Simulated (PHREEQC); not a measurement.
Part of a PHREEQC output (ion-association model, phreeqc.dat) (species under 1e-09 mol/kgw left out):

```
Initial solution 1.

-----------------------------Solution composition------------------------------

	Elements           Molality       Moles

	Cl                4.800e-03   4.800e-03
	F                 4.300e-02   4.300e-02
	K                 2.000e-02   2.000e-02

----------------------------Description of solution----------------------------

                                       pH  =   3.343      Charge balance
                                       pe  =   4.000
    Specific Conductance (µS/cm,  83°C)  = 6545
                        Density (g/cm³)  =   0.97103
                               Volume (L)  =   1.03168
                        Activity of water  =   0.999
                 Ionic strength (mol/kgw)  =   2.052e-02
                       Mass of water (kg)  =   1.000e+00
                 Total alkalinity (eq/kg)  =  -2.780e-02
                       Temperature (°C)  =  83.00
                  Electrical balance (eq)  =  -9.856e-15
 Percent error, 100*(Cat-|An|)/(Cat+|An|)  =  -0.00
                               Iterations  =   8
                                  Total H  = 1.110402e+02
                                  Total O  = 5.550622e+01

----------------------------Distribution of species----------------------------

                                               Log       Log       Log    mole V
   Species          Molality    Activity  Molality  Activity     Gamma  cm³/mol

   H+              5.175e-04   4.535e-04    -3.286    -3.343    -0.057      0.00
   H2O             5.551e+01   9.989e-01     1.744    -0.000     0.000     18.58
Cl            4.800e-03
   Cl-             4.800e-03   4.088e-03    -2.319    -2.388    -0.070     17.39
F             4.300e-02
   HF              2.573e-02   2.586e-02    -1.589    -1.587     0.002     13.94
   F-              1.417e-02   1.205e-02    -1.849    -1.919    -0.070     -2.67
   HF2-            1.549e-03   1.323e-03    -2.810    -2.879    -0.069     22.36
K             2.000e-02
   K+              2.000e-02   1.702e-02    -1.699    -1.769    -0.070     10.10

------------------------------Saturation indices-------------------------------

  Phase               SI** log IAP   log K(356 K,   1 atm)

  H2(g)           -14.92    -18.05   -3.13  H2
  H2O(g)           -0.28     -0.00    0.28  H2O
  O2(g)           -37.51    -40.62   -3.11  O2
  Sylvite          -5.30     -4.16    1.14  KCl

**For a gas, SI = log10(fugacity). Fugacity = pressure * phi / 1 atm.
  For ideal gases, phi = 1.
```

Problem. What share of the F does its main species hold, and what mean charge does dissolved F carry?

Solution. HF holds 60 % of the F; over all its species the charge per F is -0.37.

Precipitation was switched off in this run. Complexes and solids missing from the database can't appear. Away from 25 °C the constants follow the database's enthalpies or fits; those with neither stay at their 25 °C values. Rows of some solids may be left out of the saturation table. The pe isn't typed and stays at its default of 4, so the indices of metals, sulfur and redox gases mean little. The printed conductance leaves out ions that have no diffusion coefficient in the database. Solids whose constants lack an enthalpy keep their 25 °C log K in the table.
